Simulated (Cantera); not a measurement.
Input (Python, Cantera) and output of one run.

```python
import numpy as np
import cantera as ct

gas_names = """
    C CN CO CO2 C2 CCN CNC C2N2 C2O C3 C3O2 C4 C4N2 C5 N NCO NO NO2 NO3 N2 N2O O O2 O3 Si SiC SiC2 SiN
    SiO SiO2 Si2 Si2C Si2N Si3
""".split()
cond_names = """
    C(gr) Si(cr) Si(L) SiC(b) SiO2(Lqz) SiO2(hqz) SiO2(L) Si2N2O(s) Si3N4(a)
""".split()


# ... load() reads the species with a 1 bar reference pressure and builds the phases ...
atoms = {
    'SiC': {'Si': 1, 'C': 1},
    'CO2': {'C': 1, 'O': 2},
    'N2': {'N': 2},
}
top_T = {'C(gr)': 4500, 'SiC(b)': 3050, 'Si2N2O(s)': 2100, 'Si3N4(a)': 2400}  # K; cautious upper limits of use, not melting points


# ... equilibrate(T, P, feed) seeds the gas with the atoms and calls Mixture.equilibrate('TP', solver="vcs", rtol=1e-11, max_steps=5000) ...
results = []
T = 1098  # K
P = 1000  # Pa
for m in [0.081, 0.14, 0.2, 0.26, 0.32, 0.38, 0.44, 0.5]:
    feed = {'SiC': 1, 'CO2': m, 'N2': 250}  # mol
    mix = equilibrate(T, P, feed)
    results.append((T, P, feed, dict(zip(mix.species_names, mix.species_moles))))

top = {s: max(r[3][s] / sum(r[3][g] for g in gas_names) for r in results) for s in gas_names}
cols = sorted((s for s in top if top[s] > 1e-05), key=lambda s: -top[s])[:9]
seen = [c for c in cond_names if any(r[3].get(c, 0) > 1e-12 for r in results)]
print("log10 of partial pressures in bar; condensed amounts in mol")
print(f"{'n(CO2)':>10s}" + "".join(f"{s[:9]:>10s}" for s in cols + seen))
for T, P, feed, n in results:
    ng = sum(n[g] for g in gas_names)
    print(f"{feed['CO2']:10.4g}" + "".join(f"{np.log10(max(n[s] / ng * P / 1e5, 1e-99)):10.3f}" for s in cols)
          + "".join(f"{n.get(c, 0):10.4g}" for c in seen))
```

Result:

```
log10 of partial pressures in bar; condensed amounts in mol
    n(CO2)        N2        CO     C(gr) Si2N2O(s)  Si3N4(a)
     0.081    -2.000    -8.908     1.081     0.162    0.2254
      0.14    -2.000    -8.908      1.14      0.28    0.1467
       0.2    -2.000    -8.908       1.2       0.4   0.06669
      0.26    -2.000    -6.096      1.24       0.5         0
      0.32    -2.000    -5.251      1.18       0.5         0
      0.38    -2.000    -4.983      1.12       0.5         0
      0.44    -2.001    -4.818      1.06       0.5         0
       0.5    -2.001    -4.699         1       0.5         0
```

Equilibrium computed with Cantera from the NASA thermochemical tables; the gas is ideal and each condensed phase is pure. N2 is the only nitrogen source here; it is nearly inert below about 1500 K, so the nitride shown seldom forms there in practice. Mutual solubility and eutectic melting of coexisting phases are not modelled.
